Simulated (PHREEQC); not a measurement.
Part of a PHREEQC output (ion-association model, phreeqc.dat) (species under 1e-09 mol/kgw left out):

```
Initial solution 1.

-----------------------------Solution composition------------------------------

	Elements           Molality       Moles

	Cl                1.000e-03   1.000e-03
	Fe(2)             2.900e-01   2.900e-01
	Mg                5.000e-02   5.000e-02
	S(6)              3.400e-01   3.400e-01

----------------------------Description of solution----------------------------

                                       pH  =   3.787      Charge balance
                                       pe  =   4.000
    Specific Conductance (µS/cm,  25°C)  = 21720
                        Density (g/cm³)  =   1.05836
                               Volume (L)  =   0.99221
                        Activity of water  =   0.991
                 Ionic strength (mol/kgw)  =   6.966e-01
                       Mass of water (kg)  =   1.000e+00
                 Total alkalinity (eq/kg)  =  -1.000e-03
                       Temperature (°C)  =  25.00
                           Pressure (atm)  = 300.00
                  Electrical balance (eq)  =  -6.617e-12
 Percent error, 100*(Cat-|An|)/(Cat+|An|)  =  -0.00
                               Iterations  =   9
                                  Total H  = 1.110134e+02
                                  Total O  = 5.686622e+01

----------------------------Distribution of species----------------------------

                                               Log       Log       Log    mole V
   Species          Molality    Activity  Molality  Activity     Gamma  cm³/mol

   H+              2.158e-04   1.633e-04    -3.666    -3.787    -0.121      0.00
   H2O             5.551e+01   9.912e-01     1.744    -0.004     0.000     17.83
Cl            1.000e-03
   Cl-             9.596e-04   6.075e-04    -3.018    -3.216    -0.199     18.93
   FeCl+           4.040e-05   3.039e-05    -4.394    -4.517    -0.124     (0)
Fe(2)         2.900e-01
   Fe+2            1.555e-01   3.606e-02    -0.808    -1.443    -0.635    -18.53
   FeSO4           1.341e-01   1.575e-01    -0.872    -0.803     0.070     18.97
   FeHSO4+         2.834e-04   2.132e-04    -3.548    -3.671    -0.124     (0)
   FeCl+           4.040e-05   3.039e-05    -4.394    -4.517    -0.124     (0)
   FeOH+           1.032e-07   6.862e-08    -6.987    -7.164    -0.177     (0)
Mg            5.000e-02
   MgSO4           3.140e-02   3.686e-02    -1.503    -1.433     0.070      6.65
   Mg+2            1.860e-02   5.488e-03    -1.730    -2.261    -0.530    -18.24
S(6)          3.400e-01
   SO4-2           1.737e-01   3.189e-02    -0.760    -1.496    -0.736     16.11
   FeSO4           1.341e-01   1.575e-01    -0.872    -0.803     0.070     18.97
   MgSO4           3.140e-02   3.686e-02    -1.503    -1.433     0.070      6.65
   HSO4-           5.008e-04   3.767e-04    -3.300    -3.424    -0.124     40.33
   FeHSO4+         2.834e-04   2.132e-04    -3.548    -3.671    -0.124     (0)

------------------------------Saturation indices-------------------------------

  Phase               SI** log IAP   log K(298 K, 300 atm)

  H2(g)           -15.62    -18.87   -3.25  H2
  H2O(g)           -1.41     -0.00    1.41  H2O
  Melanterite      -0.11     -2.97   -2.86  FeSO4:7H2O
  O2(g)           -51.86    -54.91   -3.05  O2

**For a gas, SI = log10(fugacity). Fugacity = pressure * phi / 1 atm.
  For ideal gases, phi = 1.
```

Question: What share of the Cl does its main species hold, and what mean charge does dissolved Cl carry?

Answer: Cl- holds 96 % of the Cl; over all its species the charge per Cl is -0.92.

Precipitation was switched off in this run. Under pressure, the constants of complexes without a molar volume in the database are unreliable. Rows of some solids may be left out of the saturation table. The pe isn't typed and stays at its default of 4, so the indices of metals, sulfur and redox gases mean little. Solids without a molar volume get a wrong pressure term in the table.
